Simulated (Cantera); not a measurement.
Input: 1 mol Cu, 1.6 mol NH3, 26 mol CO, held at 1577 °C and 1 atm.

These are equilibrium values from Cantera (NASA tables, ideal gas, pure condensed phases), not measurements of a reactor. Candidate condensed phases: C, C6H6, C7H8, C8H18, Cu, CuO, Cu(OH)2, Cu2O, H2O; 139 gas species. Equilibrium is a limit: real reactors are often held back by kinetics, nucleation or transport.

Base state: CO 0.889, H2 0.0819, N2 0.0273, Cu 0.000937, H 0.000153, HCN 0.000143, CO2 0.000115, H2O 4.25e-5 (mole fractions); condensed: Cu(l).

Q: What changes in the equilibrium state with this change: Cu replaced by Fe?

A: 
```tsv
species	before	after
CO	0.889	0.890
H2	0.0819	0.0820
N2	0.0273	0.0273
Cu	0.000937	0
Fe	0	5.78e-5
H2O	4.25e-5	4.26e-5
CO2	0.000115	0.000115
HCN	0.000143	0.000143
Cu(l), mol	0.972	0
Fe(l), mol	0	0.998
```
Further candidate phases: Fe, Fe(CO)5, FeO, Fe(OH)2, Fe(OH)3, Fe2O3, Fe3O4.
